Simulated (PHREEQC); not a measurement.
H3PO4 is added in steps, without added water, to 1 kg of water holding 0.18 mol NaOH, 0.0017 mol Na2SiO3 and 0.0078 mol HI, at 20 °C. Oxygen alone is held at its pressure in air (log pO2 = -0.68). No CO2 enters from the air. Only these solids could form: Chalcedony.

Base run: PHREEQC, ion-association model, wateq4f.dat. Each further column changes one thing. The table gives H3SiO4- (mol/kgw).

```
H3PO4 added (mol)      base  diluted 100-fold with water  0.018 mol/kgw Ca(OH)2 added  temperature from 20 to 55 °C  no solid may form
-----------------  --------  ---------------------------  ---------------------------  ----------------------------  -----------------
0                  0.000564                      1.63e-5                     0.000553                      0.000699           0.000564
0.03125            0.000855                     2.22e-13                     0.000722                      0.000972           0.000855
0.0625              0.00152                     1.44e-13                      0.00128                       0.00143            0.00152
0.07812             0.00161                     1.27e-13                      0.00158                       0.00157            0.00161
0.1094              3.76e-7                     1.05e-13                          ___                       2.06e-6            2.77e-6
0.1406              8.22e-8                     9.11e-14                      1.36e-7                       4.51e-7            6.03e-7
0.1719              5.78e-9                          ___                      2.76e-8                       3.25e-8            4.22e-8
0.1875             6.49e-11                     7.81e-14                      8.59e-9                           ___           4.74e-10
0.2188             1.81e-11                     7.20e-14                     1.20e-10                      1.76e-10           1.33e-10
0.25               1.06e-11                     6.72e-14                     2.29e-11                      1.03e-10           7.78e-11
```

**Question.** Fill in the missing entries.

**Answer.** 
- 0.1094, 0.018 mol/kgw Ca(OH)2 added: 8.75e-7
- 0.1719, diluted 100-fold with water: 8.18e-14
- 0.1875, temperature from 20 to 55 °C: 6.31e-10

H3PO4, which wateq4f.dat lacks, is added to it with the constant of phreeqc.dat. At this temperature some constants are extrapolated from 25 °C, and those without enthalpy data are left unchanged. In at least one series the solution becomes supersaturated in solids that the run did not let form, among them Chalcedony. Solids allowed in the column '0.018 mol/kgw Ca(OH)2 added': Portlandite, Hydroxyapatite, Chalcedony.
